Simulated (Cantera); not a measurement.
A closed system holds: 1 mol SiF4, a varied amount of O2, 54 mol N2, at 0.00730 bar.

These are equilibrium values from Cantera (NASA tables, ideal gas, pure condensed phases), not measurements of a reactor. Candidate condensed phases: Si, SiO2, Si2N2O, Si3N4; 28 gas species. The tables' values for SiF2, SiF3 are old estimates. The tables hold silica as quartz up to 1696 K and as liquid above; real silica turns to tridymite and cristobalite and melts near 1996 K. Equilibrium is a limit: real reactors are often held back by kinetics, nucleation or transport.

Task: What condenses at these points (T in K, n(O2) in mol): (1623, 13); (1823, 0.14); (1698, 13); (1723, 1.9); (1698, 25)?

Result: 
```
T (K)  n(O2) in mol  condensed phases  Si condensed (%)
-----  ------------  ----------------  ----------------
1623             13              SiO2               0.0
1823           0.14          gas only               0.0
1698             13              SiO2               0.0
1723            1.9              SiO2               0.0
1698             25              SiO2               0.0
```
